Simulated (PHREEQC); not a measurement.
Predominance of As at 25 °C: total As 0.0002 mol/kgw, S(6) 0.031, in an inert sodium salt; pH is set by adding NaOH or an inert acid, and the ionic strength runs from 0.13 to 0.27 mol/kgw over the map. No CO2 enters from the air. The second axis is pe, inside the stability field of water, with full redox equilibrium; S(-2) is shut off. The run lets Arsenolite, As_native precipitate or redissolve, and no other solid.  Each point names the form that holds most of the As.

Model: ion-association model, wateq4f.dat, run in PHREEQC.

Problem. At pe = 11, how does the predominant form change with pH (grid from 1 to 9, step 1)?

Solution. H3AsO4 (aq) at pH 1 to 2; H2AsO4- at pH 3 to 6; HAsO4-2 at pH 7 to 9.

Problem. At pe = 2, how does the predominant form change with pH (grid from 1 to 13, step 1)?

Solution. H3AsO3 (aq) at pH 1 to 5; H2AsO4- at pH 6; HAsO4-2 at pH 7 to 11; AsO4-3 at pH 12 to 13.

Phases and species missing from the database can't appear, and slow reactions may keep a real system off this map.
